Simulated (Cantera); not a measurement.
An adiabatic, constant-pressure homogeneous reactor starts with C₂H₄ : O₂ : N₂ = 1 : 2.5 : 9.4 (molar parts), equivalence ratio 1.2, at 1025 K and 825 Torr. Integrator tolerance rtol = 1e-08.

Detailed kinetics in Cantera: GRI-Mech 3.0 (53 species, 325 reactions). GRI-Mech 3.0 was tuned for natural gas; its chemistry of ethylene as a main component is partial and can be far from experiment.

Task: What does this change do: C2H4 1 to 0.58 parts?

Result: 
```tsv
quantity	before	after
time of steepest temperature rise	0.115 s	77.7 ms
temperature at 0.700 s	2693 K	2449 K
equilibrium temperature	2693 K	2449 K
x(C₂H₄) at 0.700 s	<1e-12 (gas-phase equilibrium <1e-12)	<1e-12 (gas-phase equilibrium <1e-12)
x(O₂) at 0.700 s	0.00672 (gas-phase equilibrium 0.00672)	0.0573 (gas-phase equilibrium 0.0573)
x(H₂O) at 0.700 s	0.117 (gas-phase equilibrium 0.117)	0.0861 (gas-phase equilibrium 0.0861)
x(NO) at 0.700 s	0.00527 (gas-phase equilibrium 0.00527)	0.0107 (gas-phase equilibrium 0.0107)
x(CH₄) at 0.700 s	<1e-12 (gas-phase equilibrium <1e-12)	<1e-12 (gas-phase equilibrium <1e-12)
```

Task: What does this change do: 0.48 parts H2 added?

Result: 
```json
[
 {"quantity": "time of steepest temperature rise", "before": "0.115 s", "after": "23.4 ms"},
 {"quantity": "temperature at 0.700 s", "before": "2693 K", "after": "2693 K"},
 {"quantity": "equilibrium temperature", "before": "2693 K", "after": "2693 K"},
 {"quantity": "x(C₂H₄) at 0.700 s", "before": "<1e-12 (gas-phase equilibrium <1e-12)", "after": "<1e-12 (gas-phase equilibrium <1e-12)"},
 {"quantity": "x(O₂) at 0.700 s", "before": "0.00672 (gas-phase equilibrium 0.00672)", "after": "0.00340 (gas-phase equilibrium 0.00340)"},
 {"quantity": "x(H₂O) at 0.700 s", "before": "0.117 (gas-phase equilibrium 0.117)", "after": "0.134 (gas-phase equilibrium 0.134)"},
 {"quantity": "x(NO) at 0.700 s", "before": "0.00527 (gas-phase equilibrium 0.00527)", "after": "0.00369 (gas-phase equilibrium 0.00369)"},
 {"quantity": "x(CH₄) at 0.700 s", "before": "<1e-12 (gas-phase equilibrium <1e-12)", "after": "<1e-12 (gas-phase equilibrium <1e-12)"}
]
```
